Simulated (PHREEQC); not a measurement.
NaHS is added in steps, without added water, to 1 kg of water holding 0.03 mol/kgw HF, 0.00046 mol/kgw NH4F, 2.4e-06 mol/kgw H4SiO4 and 0.0011 mol/kgw H3PO4, at 25 °C. The system is closed to oxygen. CO2 from the air is kept out. Solids allowed: SiO2(a). Others were left out.

Base run: PHREEQC, ion-association model, wateq4f.dat. Each further column changes one thing. The table gives pH.

| NaHS added (mol) | base | temperature from 25 to 35 °C | diluted 5-fold with water | temperature from 25 to 85 °C | no solid may form |
|---|---|---|---|---|---|
| 0 | 2.37 | 2.40 | 2.76 | 2.59 | 2.37 |
| 0.001875 | 2.47 | 2.51 | ___ | 2.74 | 2.47 |
| 0.003281 | 2.55 | 2.59 | ___ | 2.85 | 2.55 |
| 0.005156 | 2.65 | 2.69 | 3.89 | 3.00 | 2.65 |
| 0.006562 | 2.72 | 2.77 | 5.66 | 3.09 | 2.72 |
| 0.008438 | 2.82 | 2.87 | ___ | 3.22 | 2.82 |
| 0.009844 | 2.89 | 2.94 | ___ | 3.30 | 2.89 |
| 0.01172 | 2.98 | 3.04 | 6.83 | 3.41 | 2.98 |
| 0.01312 | 3.05 | 3.11 | 6.92 | 3.49 | 3.05 |
| 0.015 | 3.15 | 3.21 | 7.02 | 3.60 | 3.15 |

Question: What belongs in the gaps?

Answer: 
- 0.001875, diluted 5-fold with water: 3.06
- 0.003281, diluted 5-fold with water: 3.33
- 0.008438, diluted 5-fold with water: 6.44
- 0.009844, diluted 5-fold with water: 6.65

The polysulfide entries of wateq4f.dat were taken out for this run. wateq4f.dat counts part of the HF as a dimer, H2F2, which phreeqc.dat doesn't know; its constant is uncertain. H3PO4, which wateq4f.dat lacks, is added to it with the constant of phreeqc.dat. SiF6-2 is the database's only silicon fluoride. Constants without temperature data keep their 25 °C values here.
